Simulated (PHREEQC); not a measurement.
Part of a PHREEQC output (ion-association model, wateq4f.dat) (species under 1e-09 mol/kgw left out):

```
Initial solution 1.

-----------------------------Solution composition------------------------------

	Elements           Molality       Moles

	Cl                2.600e-02   2.600e-02
	Fe(3)             1.060e-02   1.060e-02
	S(6)              1.628e-02   1.628e-02
	Zn                3.800e-04   3.800e-04

----------------------------Description of solution----------------------------

                                       pH  =   1.728      Charge balance
                                       pe  =   4.000
                        Activity of water  =   0.999
                 Ionic strength (mol/kgw)  =   4.619e-02
                       Mass of water (kg)  =   1.000e+00
                 Total alkalinity (eq/kg)  =  -4.720e-02
                       Temperature (°C)  =  25.00
                  Electrical balance (eq)  =   3.880e-15
 Percent error, 100*(Cat-|An|)/(Cat+|An|)  =   0.00
                               Iterations  =  21
                                  Total H  = 1.110390e+02
                                  Total O  = 5.557160e+01

----------------------------Distribution of species----------------------------

                                               Log       Log       Log    mole V
   Species          Molality    Activity  Molality  Activity     Gamma  cm³/mol

   H+              2.182e-02   1.870e-02    -1.661    -1.728    -0.067      0.00
   H2O             5.551e+01   9.989e-01     1.744    -0.000     0.000     18.07
Cl            2.600e-02
   Cl-             2.550e-02   2.086e-02    -1.594    -1.681    -0.087     (0)
   FeCl+2          4.441e-04   2.106e-04    -3.353    -3.677    -0.324     (0)
   FeCl2+          2.376e-05   1.962e-05    -4.624    -4.707    -0.083     (0)
   ZnCl+           1.034e-05   8.495e-06    -4.985    -5.071    -0.085     (0)
   ZnCl2           1.836e-07   1.856e-07    -6.736    -6.732     0.005     (0)
   FeCl3           4.050e-08   4.093e-08    -7.393    -7.388     0.005     (0)
   ZnCl3-          5.287e-09   4.343e-09    -8.277    -8.362    -0.085     (0)
Fe(3)         1.060e-02
   FeSO4+          7.569e-03   6.281e-03    -2.121    -2.202    -0.081     (0)
   Fe+3            1.341e-03   3.343e-04    -2.873    -3.476    -0.603     (0)
   FeHSO4+2        6.763e-04   3.144e-04    -3.170    -3.502    -0.333     (0)
   FeCl+2          4.441e-04   2.106e-04    -3.353    -3.677    -0.324     (0)
   Fe(SO4)2-       2.851e-04   2.354e-04    -3.545    -3.628    -0.083     (0)
   FeOH+2          2.432e-04   1.153e-04    -3.614    -3.938    -0.324     (0)
   FeCl2+          2.376e-05   1.962e-05    -4.624    -4.707    -0.083     (0)
   Fe2(OH)2+4      7.661e-06   3.580e-07    -5.116    -6.446    -1.330     (0)
   Fe(OH)2+        2.449e-06   2.040e-06    -5.611    -5.690    -0.079     (0)
   FeCl3           4.050e-08   4.093e-08    -7.393    -7.388     0.005     (0)
   Fe3(OH)4+5      1.830e-08   1.526e-10    -7.738    -9.816    -2.079     (0)
S(6)          1.628e-02
   FeSO4+          7.569e-03   6.281e-03    -2.121    -2.202    -0.081     (0)
   HSO4-           3.772e-03   3.114e-03    -2.423    -2.507    -0.083     (0)
   SO4-2           3.629e-03   1.713e-03    -2.440    -2.766    -0.326     (0)
   FeHSO4+2        6.763e-04   3.144e-04    -3.170    -3.502    -0.333     (0)
   Fe(SO4)2-       2.851e-04   2.354e-04    -3.545    -3.628    -0.083     (0)
   ZnSO4           6.014e-05   6.078e-05    -4.221    -4.216     0.005     (0)
   Zn(SO4)2-2      1.821e-06   8.465e-07    -5.740    -6.072    -0.333     (0)
Zn            3.800e-04
   Zn+2            3.075e-04   1.513e-04    -3.512    -3.820    -0.308     (0)
   ZnSO4           6.014e-05   6.078e-05    -4.221    -4.216     0.005     (0)
   ZnCl+           1.034e-05   8.495e-06    -4.985    -5.071    -0.085     (0)
   Zn(SO4)2-2      1.821e-06   8.465e-07    -5.740    -6.072    -0.333     (0)
   ZnCl2           1.836e-07   1.856e-07    -6.736    -6.732     0.005     (0)
   ZnCl3-          5.287e-09   4.343e-09    -8.277    -8.362    -0.085     (0)

------------------------------Saturation indices-------------------------------

  Phase               SI** log IAP   log K(298 K,   1 atm)

  Bianchite        -4.82     -6.59   -1.76  ZnSO4:6H2O
  Fe(OH)2.7Cl.3     3.72      0.68   -3.04  Fe(OH)2.7Cl0.3
  Fe(OH)3(a)       -3.18      1.71    4.89  Fe(OH)3
  Goethite          2.71      1.71   -1.00  FeOOH
  Goslarite        -4.63     -6.59   -1.96  ZnSO4:7H2O
  H2(g)           -11.46    -14.61   -3.15  H2
  H2O(g)           -1.51     -0.00    1.51  H2O
  Hematite          7.42      3.42   -4.01  Fe2O3
  JarositeH        -1.93     -7.32   -5.39  (H3O)Fe3(SO4)2(OH)6
  Maghemite        -2.97      3.42    6.39  Fe2O3
  O2(g)           -60.28    -63.17   -2.89  O2
  Zincite(c)      -11.50     -0.36   11.14  ZnO
  Zincosite        -9.60     -6.59    3.01  ZnSO4
  Zn(OH)2-a       -12.81     -0.36   12.45  Zn(OH)2
  Zn(OH)2-b       -12.11     -0.36   11.75  Zn(OH)2
  Zn(OH)2-c       -12.56     -0.36   12.20  Zn(OH)2
  Zn(OH)2-e       -11.86     -0.36   11.50  Zn(OH)2
  Zn(OH)2-g       -12.07     -0.36   11.71  Zn(OH)2
  Zn2(OH)2SO4     -14.45     -6.95    7.50  Zn2(OH)2SO4
  Zn2(OH)3Cl      -19.34     -4.14   15.20  Zn2(OH)3Cl
  Zn3O(SO4)2      -32.56    -13.54   19.02  ZnO:2ZnSO4
  Zn4(OH)6SO4     -36.08     -7.68   28.40  Zn4(OH)6SO4
  Zn5(OH)8Cl2     -47.14     -8.64   38.50  Zn5(OH)8Cl2
  ZnCl2           -14.21     -7.18    7.03  ZnCl2
  ZnMetal         -37.58    -11.82   25.76  Zn
  ZnO(a)          -11.67     -0.36   11.31  ZnO
  ZnSO4:H2O        -6.02     -6.59   -0.57  ZnSO4:H2O

**For a gas, SI = log10(fugacity). Fugacity = pressure * phi / 1 atm.
  For ideal gases, phi = 1.
```

Task: What share of the S does its main species hold, and what mean charge does dissolved S carry?

Result: FeSO4+ holds 46 % of the S; over all its species the charge per S is -0.15.

Precipitation was switched off in this run. Examples of supersaturated solids here: Hematite (slow to form), Goethite (slow to form). Others may be too. Rows of some solids may be left out of the saturation table. The pe isn't typed and stays at its default of 4, so the indices of metals, sulfur and redox gases mean little.
